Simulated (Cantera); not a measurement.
A perfectly stirred reactor is fed with C₂H₄ : O₂ : N₂ = 1 : 6.25 : 23.5 (molar parts), at 10.0 bar; it is adiabatic with a 425 K inlet, and is followed from long to short residence time, starting on the burning branch (τ in s: 0.073, 0.031, 0.014, 0.0059, 0.0025, 0.0011, 0.00047, 0.0002, 8.8e-05).

Detailed kinetics in Cantera: GRI-Mech 3.0 (53 species, 325 reactions). GRI-Mech 3.0 was tuned for natural gas; its chemistry of ethylene as a main component is partial and can be far from experiment.

Problem. What does this change do: inlet temperature 425 to 523 K?

Solution. 
```csv
quantity,before,after
"blow-out, bracketed by the residence times tried","burning at 0.470 ms, out at 0.200 ms","burning at 0.200 ms, out at 88.0 µs"
x(C₂H₄) at τ = 73.0 ms,5.71e-6,3.86e-6
x(O₂) at τ = 73.0 ms,0.106,0.106
x(OH) at τ = 73.0 ms,0.000197,0.000268
x(C₂H₆) at τ = 73.0 ms,8.31e-12,2.89e-12
x(C₂H) at τ = 73.0 ms,2.45e-10,3.57e-10
x(C₂H₄) at τ = 2.50 ms,5.51e-5,3.79e-5
x(O₂) at τ = 2.50 ms,0.107,0.106
x(OH) at τ = 2.50 ms,0.000461,0.000633
x(C₂H₆) at τ = 2.50 ms,1.71e-9,5.40e-10
x(C₂H) at τ = 2.50 ms,2.11e-9,3.52e-9
```
